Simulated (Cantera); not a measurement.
**Stirred combustor or abatement burner**

A perfectly stirred reactor is fed with 2.15 % C2H6, 13.2 % O2, 84.6 % N2, at 10.0 bar; it is adiabatic with a 525 K inlet, and is followed from long to short residence time, starting on the burning branch (τ in s: 0.033, 0.014, 0.0058, 0.0024, 0.001, 0.00043, 0.00018, 7.6e-05, 3.2e-05, 1.3e-05, 5.6e-06).

Cantera simulation using GRI-Mech 3.0 (53 species, 325 reactions); the numbers are that mechanism's predictions, not measurements.

| τ (s) | T (K) | x C2H6 | x O2 | x CH2O | x H | x HCN | x CH2 |
|---|---|---|---|---|---|---|---|
| 0.033 | 1408 | 1.49e-5 | 0.0570 | 3.48e-6 | 5.64e-7 | 1.26e-9 | 1.56e-9 |
| 0.014 | 1391 | 3.66e-5 | 0.0581 | 9.60e-6 | 1.19e-6 | 1.38e-9 | 3.61e-9 |
| 0.0058 | 1328 | 0.000148 | 0.0623 | 4.32e-5 | 2.03e-6 | 4.71e-10 | 5.68e-9 |
| 0.0024 | 525 | 0.0215 | 0.132 | <1e-12 | <1e-12 | <1e-12 | <1e-12 |
| 0.0010 | 525 | 0.0215 | 0.132 | <1e-12 | <1e-12 | <1e-12 | <1e-12 |
| 0.00043 | 525 | 0.0215 | 0.132 | <1e-12 | <1e-12 | <1e-12 | <1e-12 |
| 0.00018 | 525 | 0.0215 | 0.132 | <1e-12 | <1e-12 | <1e-12 | <1e-12 |
| 7.6e-5 | 525 | 0.0215 | 0.132 | <1e-12 | <1e-12 | <1e-12 | <1e-12 |
| 3.2e-5 | 525 | 0.0215 | 0.132 | <1e-12 | <1e-12 | <1e-12 | <1e-12 |
| 1.3e-5 | 525 | 0.0215 | 0.132 | <1e-12 | <1e-12 | <1e-12 | <1e-12 |
| 5.6e-6 | 525 | 0.0215 | 0.132 | <1e-12 | <1e-12 | <1e-12 | <1e-12 |
x: mole fraction; the columns are a selection and need not sum to one.
